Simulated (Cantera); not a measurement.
Cantera with NASA thermochemical tables; ideal gases at 1 bar, condensed phases pure. Values are per mole of reaction as written; species without (g) are pure solids or liquids, kept so even where they would boil at 1 bar. VN, VO: taken at fixed stoichiometry.

Question: Between 1850 and 1975 K, where is each reaction favourable under standard conditions?
- 3 H2O2(g) + 2 VN ⇌ 2 VO + 6 H(g) + 2 NO2(g)

Answer: 
- 3 H2O2(g) + 2 VN ⇌ 2 VO + 6 H(g) + 2 NO2(g): ΔG° is 363 kJ at 1850 K and 289 kJ at 1975 K; it stays positive (K < 1). ΔH° is 1451 kJ and ΔS° 588 J/K at 1975 K.
